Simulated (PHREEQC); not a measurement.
# Alkaline etch or developer: speciation

A solution holds 0.013 mol/kgw NH3 and 0.0055 mol/kgw K2SiO3, at 20 °C. Closed to the air; pH follows from the charge balance.

Model: ion-association model, phreeqc.dat, run in PHREEQC.

Question: Give the saturation index SI = log(IAP/K) of Quartz (SiO2), Chalcedony (SiO2), SiO2(a) (SiO2), before anything precipitates. Which could form?

Answer: Quartz -0.21; Chalcedony -0.66; SiO2(a) -1.51. All of them are undersaturated. (pH 11.85.)

A positive SI says that a solid can form, not how fast.
